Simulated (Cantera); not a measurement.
A perfectly stirred reactor is fed with C2H6 : O2 : N2 = 0.0061 : 0.0096 : 1 (molar parts), at 4880 Torr; it is held at 1575 K, and followed from long to short residence time.

Detailed kinetics in Cantera: GRI-Mech 3.0 (53 species, 325 reactions).

One state of this run: x C2H6 = 3.18e-6; x O2 = 8.03e-5; x N2O = 5.41e-10; x H = 1.88e-6; x NO = 4.55e-8; x CO2 = 0.00239; x H2O = 0.00811. x: mole fraction; the columns are a selection and need not sum to one.

Task: Which value of τ (s) does it belong to?
A) 0.0085
B) 0.099
C) 0.019
D) 1.2

Result: D, 1.2
